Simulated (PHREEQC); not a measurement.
KOH is added in steps, without added water, to 1 kg of water holding 21 mmol/kgw BaCl2, 0.057 mmol/kgw Na2SO4 and 6.7 mmol/kgw MgSO4, at 20 °C. Oxygen is held at 0.21 atm. CO2 from the air is kept out. Nothing may precipitate in this run.

Base run: PHREEQC, ion-association model, wateq4f.dat. Each further column changes one thing. The table gives pH.

| KOH added (mol) | base | Davies equation for every ion | database pitzer.dat | all activity coefficients set to 1 |
|---|---|---|---|---|
| 0 | 6.95 | 6.96 | 7.05 | 6.85 |
| 0.0002625 | 10.20 | 10.22 | 10.34 | 10.11 |
| 0.000525 | 10.51 | 10.52 | 10.64 | 10.42 |
| 0.0007875 | 10.69 | 10.70 | 10.82 | 10.60 |
| 0.00105 | 10.82 | 10.83 | 10.94 | 10.73 |
| 0.001313 | 10.92 | 10.93 | 11.04 | 10.84 |
| 0.001575 | 11.00 | 11.01 | 11.12 | 10.92 |
| 0.001837 | 11.07 | 11.08 | 11.19 | 11.00 |
| 0.0021 | 11.13 | 11.14 | 11.25 | 11.06 |

In at least one series the solution becomes supersaturated in solids that the run did not let form, among them Barite, Brucite. pitzer.dat has no redox and few complexes: it carries them in its interaction parameters.
